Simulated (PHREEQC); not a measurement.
PHREEQC input (ion-association model, wateq4f.dat):

```
SOLUTION 1
  temp 25
  units mmol/kgw
  pH 7 charge
  F 8.33
  N(-3) 0.33
  Si 0.041
  C(4) 1 CO2(g) -3.4
END
```

Output (species under 1e-10 mol/kgw left out):

```
Initial solution 1.

-----------------------------Solution composition------------------------------

	Elements           Molality       Moles

	C(4)              1.355e-05   1.355e-05  Equilibrium with CO2(g)
	F                 8.330e-03   8.330e-03
	N(-3)             3.300e-04   3.300e-04
	Si                4.100e-05   4.100e-05

----------------------------Description of solution----------------------------

                                       pH  =   2.731      Charge balance
                                       pe  =   4.000
                        Activity of water  =   1.000
                 Ionic strength (mol/kgw)  =   2.321e-03
                       Mass of water (kg)  =   1.000e+00
                 Total alkalinity (eq/kg)  =  -8.000e-03
                       Total CO2 (mol/kg)  =   1.355e-05
                       Temperature (°C)  =  25.00
                  Electrical balance (eq)  =  -3.795e-18
 Percent error, 100*(Cat-|An|)/(Cat+|An|)  =  -0.00
                               Iterations  =  14
                                  Total H  = 1.110216e+02
                                  Total O  = 5.550624e+01

----------------------------Distribution of species----------------------------

                                               Log       Log       Log    mole V
   Species          Molality    Activity  Molality  Activity     Gamma  cm³/mol

   H+              1.950e-03   1.856e-03    -2.710    -2.731    -0.022      0.00
   H2O             5.551e+01   9.998e-01     1.744    -0.000     0.000     18.07
C(4)          1.355e-05
   CO2             1.355e-05   1.355e-05    -4.868    -4.868     0.000     (0)
   HCO3-           3.422e-09   3.248e-09    -8.466    -8.488    -0.023     (0)
F             8.330e-03
   HF              5.672e-03   5.675e-03    -2.246    -2.246     0.000     (0)
   F-              2.151e-03   2.039e-03    -2.667    -2.691    -0.023     (0)
   H2F2            8.387e-05   8.392e-05    -4.076    -4.076     0.000     (0)
   HF2-            4.684e-05   4.439e-05    -4.329    -4.353    -0.023     (0)
   SiF6-2          4.097e-05   3.322e-05    -4.387    -4.479    -0.091     (0)
N(-3)         3.300e-04
   NH4+            3.300e-04   3.129e-04    -3.481    -3.505    -0.023     (0)
Si            4.100e-05
   SiF6-2          4.097e-05   3.322e-05    -4.387    -4.479    -0.091     (0)
   H4SiO4          2.573e-08   2.574e-08    -7.590    -7.589     0.000     (0)

------------------------------Saturation indices-------------------------------

  Phase               SI** log IAP   log K(298 K,   1 atm)

  Chalcedony       -4.04     -7.59   -3.55  SiO2
  CO2(g)           -3.40     -4.87   -1.47  CO2
  Cristobalite     -4.00     -7.59   -3.59  SiO2
  H2(g)           -13.46    -16.61   -3.15  H2
  H2O(g)           -1.51     -0.00    1.51  H2O
  NH3(g)          -11.79    -10.02    1.77  NH3
  O2(g)           -56.26    -59.15   -2.89  O2
  Quartz           -3.61     -7.59   -3.98  SiO2
  Silicagel        -4.57     -7.59   -3.02  SiO2
  SiO2(a)          -4.88     -7.59   -2.71  SiO2

**For a gas, SI = log10(fugacity). Fugacity = pressure * phi / 1 atm.
  For ideal gases, phi = 1.
```

Precipitation was switched off in this run. SiF6-2 is the database's only silicon fluoride. Rows of some solids may be left out of the saturation table. The pe isn't typed and stays at its default of 4, so the indices of metals, sulfur and redox gases mean little.
